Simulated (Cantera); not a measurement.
A closed system holds: 1 mol Si(CH3)4, a varied amount of H2, equilibrated at 0.670 bar.

Equilibrium computed with Cantera from the NASA thermochemical tables; the gas is ideal and each condensed phase is pure. Candidate condensed phases: C, C6H6, C7H8, C8H18, Si, SiC; 87 gas species. Rates play no part.

Stable condensed phases, one row left out:

```
T in K \ n(H2) in mol
          100  210  320  430  540  640  750  860  970 1100 1200 1300
   2425     A    B    B    B    C    C    C    C    C    C    C    C
   2375     A    A    B    B    B    B    B    C    C    C    C    C
   2325     A    A    B    B    B    B    B    B    B    B    C    C
   2275     A    A    A    B    B    B    B    B    B    B    B    B
   2225     A    A    A    A    B    B    B    B    B    B    B    B
   2175     A    A    A    A    A    A    B    B    B    B    B    B
   2125     A    A    A    A    A    A    A    B    B    B    B    B
   2075     A    A    A    A    A    A    A    A    A    A    B    B
   1975     A    A    A    A    A    A    A    A    A    A    A    A
   1925     A    A    A    A    A    A    A    A    A    A    A    A
   1875     A    A    A    A    A    A    A    A    A    A    A    A
   1825     A    A    A    A    A    A    A    A    A    A    A    A
```

A: C + SiC; B: SiC; C: gas only.

Q: Give the row for 2025 K.

A: 100: C + SiC; 210: C + SiC; 320: C + SiC; 430: C + SiC; 540: C + SiC; 640: C + SiC; 750: C + SiC; 860: C + SiC; 970: C + SiC; 1100: C + SiC; 1200: C + SiC; 1300: C + SiC.
